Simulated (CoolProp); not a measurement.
A single-stage vapour-compression cycle with the fluid: evaporating at 230.15 K (dew point), condensing at 296.15 K (bubble point), superheat 5 K, subcooling 5 K, compressor efficiency 0.6, no pressure losses. The same conditions are run with several fluids, on thermodynamics alone (safety and materials aside).

Model: reference Helmholtz-energy equation of state of each fluid (R236FA: Pan 2012; 1-butene: Lemmon 2005; cis-2-butene: Lemmon 2005; n-perfluorobutane: Gao 2022; R143a: Lemmon and Jacobsen 2000), in CoolProp.

**Question.** Rank R236FA, 1-butene, cis-2-butene, n-perfluorobutane, R143a by cooling COP, highest first.

**Answer.** cis-2-butene (1.71), 1-butene (1.69), R236FA (1.57), R143a (1.52), n-perfluorobutane (1.21)

```tsv
fluid	pressure ratio	discharge temperature (K)	refrigerating effect (kJ/kg)	volumetric capacity (kJ/m³)
R236FA	20.9	328.6	111	106
1-butene	15.1	356.9	300	162
cis-2-butene	18.1	371.4	334	107
n-perfluorobutane	18.6	296.1	47.6	78.7
R143a	9.70	347.1	140	780
```

The compression ends wet for: n-perfluorobutane.
